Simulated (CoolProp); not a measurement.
A single-stage vapour-compression cycle with the fluid: evaporating at 209.15 K (dew point), condensing at 264.15 K (bubble point), superheat 5 K, subcooling 5 K, compressor efficiency 0.9, no pressure losses. The same conditions are run with several fluids, on thermodynamics alone (safety and materials aside).

Computed with CoolProp (reference Helmholtz-energy equation of state of each fluid (CHF3 (R23): Penoncello 2003; R125: Lemmon 2005; hydrogen chloride: Thol 2018; R115: Lemmon 2016; R1123: Akasaka 2020; R143a: Lemmon and Jacobsen 2000)).

```tsv
fluid	cooling COP	pressure ratio	discharge temperature (K)	refrigerating effect (kJ/kg)	volumetric capacity (kJ/m³)
CHF3 (R23)	2.53	7.48	319.8	158	1730
R125	2.72	11.5	284.0	119	354
hydrogen chloride	2.55	6.95	386.2	336	2130
R115	2.70	11.5	272.5	90.3	228
R1123	2.73	9.42	302.4	164	684
R143a	2.78	10.9	296.5	174	358
```
